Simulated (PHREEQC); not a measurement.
## Acid rinse or clean: speciation

Dissolve 0.00032 mol HNO3 and 3.5e-05 mol FeCl3 per kg of water at 25 °C. Closed to the air; pH follows from the charge balance.

Computed with PHREEQC (ion-association model, phreeqc.dat).

Q: Give the saturation index SI = log(IAP/K) of Fe(OH)3(a) (Fe(OH)3), Goethite (FeOOH), before anything precipitates. Which could form?

A: Fe(OH)3(a) -0.60; Goethite +5.29. Supersaturated: Goethite. (pH 3.44.)
